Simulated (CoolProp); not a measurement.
The fluid at 298.15 K and 0.0101 MPa expands adiabatically to 0.000768 MPa with isentropic efficiency 0.9. The same conditions are run with several fluids, on thermodynamics alone (safety and materials aside).

Computed with CoolProp (reference Helmholtz-energy equation of state of each fluid (methanol: de Reuck 1993; dry air: Lemmon 2000; R125: Lemmon 2005; R1123: Akasaka 2020; R236EA: Rui 2013)). Blends and air are pseudo-pure fits.

```csv
fluid,work (kJ/kg),final temperature (K),final phase,final density (kg/m³)
methanol,154,249.3,"two-phase, vapour fraction 0.928",0.0129
dry air,140,158.2,gas,0.0169
R125,42.6,240.4,gas,0.0461
R1123,59.6,220.5,gas,0.0344
R236EA,34.7,255.3,gas,0.0550
```
